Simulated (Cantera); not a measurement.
Equilibrium for fluorocarbon and chlorocarbon gases: CCl4 + Si + H2

Feed: 1 mol CCl4, 0.072 mol Si, 0.12 mol H2, at 10.0 mbar.

Cantera equilibrium calculation (NASA polynomials, part measured and part estimated; ideal gas, pure solids and liquids). Candidate condensed phases: C, C6H6, C7H8, C8H18, Si, SiC; 109 gas species. The tables' values for SiCl3 are old estimates; treat these amounts as uncertain. Equilibrium is a limit: real reactors are often held back by kinetics, nucleation or transport.

| T (K) | x Cl2 | x Cl | x HCl | x SiCl4 | x SiCl3 | x CCl4 | x C2Cl2 | x SiCl2 | n C(graphite) |
|---|---|---|---|---|---|---|---|---|---|
| 1125 | 0.830 | 0.0187 | 0.116 | 0.0348 | 9.24e-9 | 1.44e-5 | 2.55e-8 | <1e-12 | 1.000 |
| 1175 | 0.817 | 0.0327 | 0.115 | 0.0346 | 3.13e-8 | 9.33e-6 | 6.64e-8 | <1e-12 | 1.000 |
| 1225 | 0.797 | 0.0545 | 0.114 | 0.0342 | 9.61e-8 | 6.15e-6 | 1.58e-7 | 2.14e-12 | 1.000 |
| 1275 | 0.768 | 0.0866 | 0.112 | 0.0336 | 2.70e-7 | 4.07e-6 | 3.46e-7 | 1.41e-11 | 1.000 |
| 1325 | 0.726 | 0.132 | 0.109 | 0.0328 | 7.02e-7 | 2.67e-6 | 7.00e-7 | 8.15e-11 | 1.000 |
| 1375 | 0.671 | 0.191 | 0.106 | 0.0318 | 1.71e-6 | 1.72e-6 | 1.31e-6 | 4.21e-10 | 1.000 |
| 1425 | 0.602 | 0.266 | 0.102 | 0.0305 | 3.92e-6 | 1.06e-6 | 2.26e-6 | 1.98e-9 | 1.000 |
| 1475 | 0.520 | 0.355 | 0.0964 | 0.0289 | 8.57e-6 | 6.18e-7 | 3.59e-6 | 8.65e-9 | 1.000 |
| 1525 | 0.430 | 0.452 | 0.0907 | 0.0272 | 1.81e-5 | 3.37e-7 | 5.25e-6 | 3.57e-8 | 1.000 |
| 1575 | 0.339 | 0.550 | 0.0849 | 0.0254 | 3.70e-5 | 1.69e-7 | 7.06e-6 | 1.41e-7 | 1.000 |
| 1625 | 0.255 | 0.642 | 0.0796 | 0.0238 | 7.46e-5 | 7.83e-8 | 8.74e-6 | 5.43e-7 | 1.000 |
| 1675 | 0.183 | 0.719 | 0.0750 | 0.0224 | 0.000149 | 3.36e-8 | 1.01e-5 | 2.05e-6 | 1.000 |
| 1725 | 0.127 | 0.780 | 0.0715 | 0.0211 | 0.000293 | 1.36e-8 | 1.09e-5 | 7.58e-6 | 1.000 |
x: gas mole fraction; n: condensed amount in mol.

From 1125 K to 1725 K the condensed part is C(graphite). The main Si-bearing gas is SiCl4 throughout.
